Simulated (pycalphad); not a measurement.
## Effect of Si content in Mg-Si-Cu

CALPHAD calculation (pycalphad, COST 507 light-alloy database (1999)), 1 atm. The database dates from 1999; later assessments differ in places, in temperatures and in the compounds included. Amounts are mole fractions of atoms.

```json
[
 {"alloy": "Mg-2Si-2.18Cu (at.%)", "liquidus (°C)": "653", "first solid": "MG2SI", "solidus (°C)": "478", "phases at 227 °C": "hcp 0.87, CUMG2 0.07, MG2SI 0.06"},
 {"alloy": "Mg-6.01Si-2.18Cu (at.%)", "liquidus (°C)": "___", "first solid": "MG2SI", "solidus (°C)": "478", "phases at 227 °C": "___"},
 {"alloy": "Mg-8.01Si-2.18Cu (at.%)", "liquidus (°C)": "835", "first solid": "MG2SI", "solidus (°C)": "478", "phases at 227 °C": "hcp 0.69, MG2SI 0.24, CUMG2 0.07"},
 {"alloy": "Mg-16.02Si-2.18Cu (at.%)", "liquidus (°C)": "963", "first solid": "MG2SI", "solidus (°C)": "478", "phases at 227 °C": "MG2SI 0.48, hcp 0.45, CUMG2 0.07"},
 {"alloy": "Mg-24.03Si-2.18Cu (at.%)", "liquidus (°C)": "1038", "first solid": "MG2SI", "solidus (°C)": "478", "phases at 227 °C": "MG2SI 0.72, hcp 0.21, CUMG2 0.07"}
]
```

Q: Fill in the missing entries.

A: 
- Mg-6.01Si-2.18Cu (at.%), liquidus (°C): 790
- Mg-6.01Si-2.18Cu (at.%), phases at 227 °C: hcp 0.75, MG2SI 0.18, CUMG2 0.07

Database names, with the compositions (at.%) that they take in these runs: MG2SI: Mg 67 Si 33; CUMG2: Mg 67 Cu 33.
